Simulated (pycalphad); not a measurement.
All values are pycalphad results on the COST 507 light-alloy database (1999) (1 atm), not direct measurements. The data set is of 1999 and partly superseded. Kinetics are ignored, which matters at the lower temperatures.

Molar enthalpy of Hf-4.128B (wt.%) in equilibrium (SER reference):

| T (K) | H (kJ/mol) | phases |
|---|---|---|
| 3900 | 120.96 | LIQUID |
| 3750 | 115.15 | LIQUID |
| 3600 | 109.34 | LIQUID |
| 3450 | 103.52 | LIQUID |
| 3300 | 97.71 | LIQUID |
| 3225 | 94.80 | LIQUID |
| 3150 | 91.65 | LIQUID + B2M |
| 3000 | 71.55 | LIQUID + B2M |
| 2850 | 55.99 | LIQUID + B2M |
| 2700 | 43.10 | LIQUID + B2M |
| 2550 | 31.92 | LIQUID + B2M |
| 2400 | 21.91 | LIQUID + B2M |
| 2250 | 3.14 | BM + LIQUID |
| 2100 | -12.22 | BM + BCC_A2 |
| 2025 | -15.79 | BM + HCP_A3 |
| 1950 | -18.45 | BM + HCP_A3 |
| 1800 | -23.67 | BM + HCP_A3 |
| 1650 | -28.74 | BM + HCP_A3 |
| 1500 | -33.65 | BM + HCP_A3 |
| 1350 | -38.41 | BM + HCP_A3 |
| 1200 | -43.01 | BM + HCP_A3 |
| 1050 | -47.44 | BM + HCP_A3 |
| 900 | -51.68 | BM + HCP_A3 |
| 750 | -55.74 | BM + HCP_A3 |
| 600 | -59.57 | BM + HCP_A3 |

Cooling from 3225 K to 2100 K, across the freezing range, releases 107.0 kJ/mol, or 983 J/g. The slope is 39 J/(mol K) in the liquid and 48 J/(mol K) just below the solidus, where it includes any heat of precipitation. Liquidus 3152 K, solidus 2154 K. Changes were sought between steps of 75 K, so a narrower field can be missed.

Database names, with the compositions (at.%) that they take in these runs: B2M: B 67 Hf 33; BM: Hf 50 B 50. BCC_A2 is bcc; HCP_A3 is hcp.
